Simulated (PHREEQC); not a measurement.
## Buffer: an equilibrium model

Consider water at 25 °C with 0.025 mol/kgw NaHCO3, 0.0013 mol/kgw K2HPO4 and 0.12 mol/kgw KCl. Closed to the air; pH follows from the charge balance.

Equilibrium calculation in PHREEQC: ion-association model, phreeqc.dat.

**Question.** Give the saturation index SI = log(IAP/K) of Sylvite (KCl), Halite (NaCl), before anything precipitates. Which could form?

**Answer.** Sylvite -3.00; Halite -4.35. All of them are undersaturated. (pH 8.11.)
